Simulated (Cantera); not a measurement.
## Dilute partial oxidation

An isothermal, constant-pressure homogeneous reactor starts with 2.23 % C2H4, 0.910 % O2, 96.9 % N2, equivalence ratio 7.3, at 1275 K and 1.70 bar.

Detailed kinetics in Cantera: GRI-Mech 3.0 (53 species, 325 reactions). GRI-Mech 3.0 was tuned for natural gas; its chemistry of ethylene as a main component is partial and can be far from experiment. GRI-Mech 3.0 stops at C3 and has no aromatics, soot or wall deposition, so with more carbon than oxygen in the feed, carbon stays in small species such as C2H2 where larger ones or solid carbon would form.

| t (s) | x C2H4 | x O2 | x C2H2 | x C2H | x CH4 |
|---|---|---|---|---|---|
| 4.00e-6 | 0.0223 | 0.00911 | 1.03e-8 | <1e-12 | <1e-12 |
| 1.51e-5 | 0.0223 | 0.00911 | 3.90e-8 | <1e-12 | <1e-12 |
| 5.71e-5 | 0.0223 | 0.00910 | 1.48e-7 | <1e-12 | 5.32e-11 |
| 0.000216 | 0.0221 | 0.00897 | 3.14e-5 | 1.92e-10 | 4.68e-6 |
| 0.000816 | 0.0139 | 0.00272 | 0.00190 | 4.31e-9 | 0.00106 |
| 0.00309 | 0.0110 | 0.000877 | 0.00337 | 9.66e-10 | 0.00175 |
| 0.0117 | 0.00867 | 0.000234 | 0.00524 | 3.14e-10 | 0.00238 |
| 0.0441 | 0.00633 | 5.20e-5 | 0.00744 | 1.37e-10 | 0.00278 |
| 0.167 | 0.00418 | 9.44e-6 | 0.00953 | 6.10e-11 | 0.00292 |
| 0.630 | 0.00247 | 9.23e-7 | 0.0112 | 3.43e-11 | 0.00297 |
| 2.38 | 0.00157 | 5.57e-9 | 0.0121 | 2.82e-11 | 0.00302 |
| 9.00 | 0.00149 | <1e-12 | 0.0121 | 2.70e-11 | 0.00315 |
x: mole fraction; the columns are a selection and need not sum to one.

Equilibrium at this temperature and pressure: C2H4 0.000323, O2 <1e-12, C2H2 0.00199, C2H 2.64e-12, CH4 0.00416 (gas phase only).
